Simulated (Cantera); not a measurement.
Cantera with NASA thermochemical tables; ideal gases at 1 bar, condensed phases pure. Values are per mole of reaction as written; species without (g) are pure solids or liquids, kept so even where they would boil at 1 bar.

Between 300 and 775 K, where is each reaction favourable under standard conditions?
- 2 NH3(g) + 2 HgO = 3 H2(g) + 2 Hg(g) + 2 NO(g)


- 2 NH3(g) + 2 HgO = 3 H2(g) + 2 Hg(g) + 2 NO(g): ΔG° is 388 kJ at 300 K and 82 kJ at 775 K; it stays positive (K < 1). ΔH° is 579 kJ and ΔS° 642 J/K at 775 K.
